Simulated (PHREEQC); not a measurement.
PHREEQC input (ion-association model, wateq4f.dat):

```
SOLUTION 1
  temp 25
  units mol/kgw
  pH 7 charge
  F 0.13
  K 0.13
END
```

Output (species under 1e-12 mol/kgw left out):

```
Initial solution 1.

-----------------------------Solution composition------------------------------

	Elements           Molality       Moles

	F                 1.300e-01   1.300e-01
	K                 1.300e-01   1.300e-01

----------------------------Description of solution----------------------------

                                       pH  =   8.101      Charge balance
                                       pe  =   4.000
                        Activity of water  =   0.996
                 Ionic strength (mol/kgw)  =   1.300e-01
                       Mass of water (kg)  =   1.000e+00
                 Total alkalinity (eq/kg)  =  -1.123e-13
                       Temperature (°C)  =  25.00
                  Electrical balance (eq)  =  -2.331e-11
 Percent error, 100*(Cat-|An|)/(Cat+|An|)  =  -0.00
                               Iterations  =   5
                                  Total H  = 1.110124e+02
                                  Total O  = 5.550622e+01

----------------------------Distribution of species----------------------------

                                               Log       Log       Log    mole V
   Species          Molality    Activity  Molality  Activity     Gamma  cm³/mol

   OH-             1.695e-06   1.256e-06    -5.771    -5.901    -0.130     (0)
   H+              9.739e-09   7.934e-09    -8.011    -8.101    -0.089      0.00
   H2O             5.551e+01   9.956e-01     1.744    -0.002     0.000     18.07
F             1.300e-01
   F-              1.300e-01   9.637e-02    -0.886    -1.016    -0.130     (0)
   HF              1.113e-06   1.147e-06    -5.954    -5.941     0.013     (0)
   HF2-            5.720e-07   4.240e-07    -6.243    -6.373    -0.130     (0)
   H2F2            3.325e-12   3.427e-12   -11.478   -11.465     0.013     (0)
K             1.300e-01
   K+              1.300e-01   9.680e-02    -0.886    -1.014    -0.128     (0)

------------------------------Saturation indices-------------------------------

  Phase               SI** log IAP   log K(298 K,   1 atm)

  H2(g)           -24.20    -27.35   -3.15  H2
  H2O(g)           -1.51     -0.00    1.51  H2O
  O2(g)           -34.79    -37.68   -2.89  O2

**For a gas, SI = log10(fugacity). Fugacity = pressure * phi / 1 atm.
  For ideal gases, phi = 1.
```

This is a speciation only: nothing precipitates in the calculation. Rows of some solids may be left out of the saturation table. The pe isn't typed and stays at its default of 4, so the indices of metals, sulfur and redox gases mean little.
